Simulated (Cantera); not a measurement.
Premixed flame

A freely propagating, adiabatic, planar premixed flame of C2H6 : O2 : N2 = 1 : 3.18 : 12 (molar parts), unburnt at 548 K and 1.01 bar; mixture-averaged transport, grid criteria slope 0.08 and curve 0.16, no radiation.

Detailed kinetics in Cantera: GRI-Mech 3.0 (53 species, 325 reactions). Burning velocities carry a grid error of a few per cent, more on coarse grids.

```tsv
z (mm)	T (K)	u (m/s)	x C2H6	x O2	x C2H	x H2O	x NO2	x C2H4
-0.883	548	1.19	0.0617	0.196	<1e-8	3.26e-5	<1e-8	2.58e-7
-0.588	550	1.20	0.0616	0.196	<1e-8	0.000434	<1e-8	6.97e-6
-0.441	558	1.22	0.0613	0.194	<1e-8	0.00160	2.22e-8	3.70e-5
-0.294	610	1.34	0.0598	0.189	<1e-8	0.00837	1.58e-7	0.000357
-0.147	994	2.25	0.0436	0.153	<1e-8	0.0466	4.08e-7	0.00383
-0.0736	1421	3.30	0.0188	0.109	6.04e-8	0.0848	1.20e-7	0.00650
0	1815	4.30	0.00127	0.0606	2.91e-6	0.121	1.35e-8	0.00293
0.0736	1982	4.70	5.33e-6	0.0319	2.68e-6	0.139	<1e-8	0.000173
0.147	2027	4.79	<1e-8	0.0208	2.26e-7	0.143	<1e-8	3.38e-6
0.294	2068	4.86	<1e-8	0.0148	<1e-8	0.143	<1e-8	<1e-8
0.588	2119	4.96	<1e-8	0.0122	<1e-8	0.144	<1e-8	<1e-8
1.18	2184	5.08	<1e-8	0.0100	<1e-8	0.148	<1e-8	<1e-8
2.35	2255	5.23	<1e-8	0.00758	<1e-8	0.153	<1e-8	<1e-8
```
x: mole fraction of selected species; z is measured from the peak of heat release.

| Quantity | Result |
|---|---|
| laminar burning velocity | 119 cm/s |
| thermal thickness | 0.294 mm |
| peak x(C2H) | 4.35e-6 |
| peak x(C2H4) | 0.00653 |
| grid points | 146 |
